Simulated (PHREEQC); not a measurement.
Predominance of Al at 25 °C: total Al 0.005 mol/kgw, in an inert sodium salt; pH is set by adding NaOH or an inert acid, and the ionic strength runs from 0.025 to 0.067 mol/kgw over the map. No CO2 enters from the air. The second axis is log10 of total F in mol/kgw; Al is present as Al, under 0.21 atm of O2. Solids allowed: Gibbsite. Others were left out.  Each point names the form that holds most of the Al.

All values are PHREEQC results (ion-association model, wateq4f.dat), not measurements.

Question: Which form predominates at each of these points? (1) pH 8.67, log total F -6.77; (2) pH 7, log total F -3.43; (3) pH 2, log total F -3.43; (4) pH 2, log total F -5.1.

Answer: (1) Gibbsite (solid); (2) Gibbsite (solid); (3) Al+3; (4) Al+3.

Phases and species missing from the database can't appear, and slow reactions may keep a real system off this map. Fluoro complexes past AlF4- and FeF3 are missing from the database.
